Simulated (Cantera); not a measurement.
Premixed flame

A freely propagating, adiabatic, planar premixed flame of C2H6 : O2 : N2 = 1 : 2.92 : 9.33 (molar parts), equivalence ratio 1.2, unburnt at 425 K and 2.30 bar; mixture-averaged transport, grid criteria slope 0.08 and curve 0.16, no radiation.

Model: GRI-Mech 3.0 (53 species, 325 reactions), integrated in Cantera. Burning velocities carry a grid error of a few per cent, more on coarse grids.

```json
[
 {"z (mm)": "-0.412", "T (K)": "425", "u (m/s)": "0.797", "x C2H6": "0.0753", "x O2": "0.220", "x NO": "<1e-8", "x OH": "<1e-8", "x H2": "0.00176", "x CH3": "<1e-8"},
 {"z (mm)": "-0.275", "T (K)": "427", "u (m/s)": "0.802", "x C2H6": "0.0751", "x O2": "0.219", "x NO": "<1e-8", "x OH": "<1e-8", "x H2": "0.00449", "x CH3": "<1e-8"},
 {"z (mm)": "-0.206", "T (K)": "435", "u (m/s)": "0.820", "x C2H6": "0.0748", "x O2": "0.218", "x NO": "1.82e-8", "x OH": "<1e-8", "x H2": "0.00834", "x CH3": "<1e-8"},
 {"z (mm)": "-0.137", "T (K)": "506", "u (m/s)": "0.965", "x C2H6": "0.0726", "x O2": "0.210", "x NO": "2.21e-7", "x OH": "1.19e-8", "x H2": "0.0163", "x CH3": "1.79e-7"},
 {"z (mm)": "-0.0686", "T (K)": "989", "u (m/s)": "1.95", "x C2H6": "0.0511", "x O2": "0.163", "x NO": "4.95e-6", "x OH": "2.15e-5", "x H2": "0.0291", "x CH3": "0.000260"},
 {"z (mm)": "-0.0343", "T (K)": "1464", "u (m/s)": "2.98", "x C2H6": "0.0216", "x O2": "0.111", "x NO": "1.35e-5", "x OH": "0.000238", "x H2": "0.0353", "x CH3": "0.00266"},
 {"z (mm)": "0", "T (K)": "1891", "u (m/s)": "3.93", "x C2H6": "0.00147", "x O2": "0.0574", "x NO": "2.70e-5", "x OH": "0.00206", "x H2": "0.0366", "x CH3": "0.00337"},
 {"z (mm)": "0.0343", "T (K)": "2091", "u (m/s)": "4.36", "x C2H6": "6.71e-6", "x O2": "0.0256", "x NO": "4.69e-5", "x OH": "0.00578", "x H2": "0.0317", "x CH3": "0.000609"},
 {"z (mm)": "0.0686", "T (K)": "2154", "u (m/s)": "4.48", "x C2H6": "<1e-8", "x O2": "0.0132", "x NO": "6.39e-5", "x OH": "0.00808", "x H2": "0.0284", "x CH3": "5.71e-5"},
 {"z (mm)": "0.137", "T (K)": "2203", "u (m/s)": "4.55", "x C2H6": "<1e-8", "x O2": "0.00699", "x NO": "7.94e-5", "x OH": "0.00879", "x H2": "0.0275", "x CH3": "3.74e-7"},
 {"z (mm)": "0.275", "T (K)": "2259", "u (m/s)": "4.64", "x C2H6": "<1e-8", "x O2": "0.00472", "x NO": "9.05e-5", "x OH": "0.00807", "x H2": "0.0274", "x CH3": "<1e-8"},
 {"z (mm)": "0.549", "T (K)": "2319", "u (m/s)": "4.75", "x C2H6": "<1e-8", "x O2": "0.00306", "x NO": "0.000104", "x OH": "0.00673", "x H2": "0.0265", "x CH3": "<1e-8"},
 {"z (mm)": "1.10", "T (K)": "2370", "u (m/s)": "4.84", "x C2H6": "<1e-8", "x O2": "0.00170", "x NO": "0.000121", "x OH": "0.00512", "x H2": "0.0254", "x CH3": "<1e-8"}
]
```
x: mole fraction of selected species; z is measured from the peak of heat release.

The laminar burning velocity is 79.5 cm/s and the thermal thickness comes out as 0.137 mm. The peak x(OH) is 0.00881 and the peak x(H2) comes out as 0.0371. The peak x(CH3) is 0.00417 and the grid points comes out as 153.
